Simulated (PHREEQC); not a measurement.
Synthetic water in mg/kgw, 25 °C, pH 8.37, pe 12.9: Na 22.1; K 17; Ca 5.38; Mg 0.663; Cl 17.4; S(6) as SO4 31.5; Alkalinity as HCO3 34.1; Ba 2.75.

Valence states are taken as typed.

Equilibrium calculation in PHREEQC: ion-association model, wateq4f.dat.

Precipitation was switched off in this run.

Problem. Order these Ba species by the share of Ba that they hold, largest first: BaSO4, Ba+2, BaHCO3+, BaCO3.

Solution. Ba+2 (90 %), BaSO4 (9.5 %), BaHCO3+ (0.38 %), BaCO3 (0.21 %)

The pH is 8.37 and the ionic strength 0.00220 mol/kgw. Saturation is exceeded, for instance for Barite; the values hold only as long as no solid forms. Complexes and solids missing from the database can't appear.
